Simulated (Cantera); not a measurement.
Standard-state values (1 bar) from the NASA 1993 polynomials, evaluated with Cantera. Values are per mole of reaction as written; species without (g) are pure solids or liquids, kept so even where they would boil at 1 bar.

Task: Between 375 and 775 K, where is each reaction favourable under standard conditions?
- H₂(g) + 2 Cs(g) + O₂(g) ⇌ 2 CsOH

Result: 
- H₂(g) + 2 Cs(g) + O₂(g) ⇌ 2 CsOH: ΔG° is -803 kJ at 375 K and -632 kJ at 775 K; it stays negative (K > 1). ΔH° is -936 kJ and ΔS° -391 J/K at 775 K.
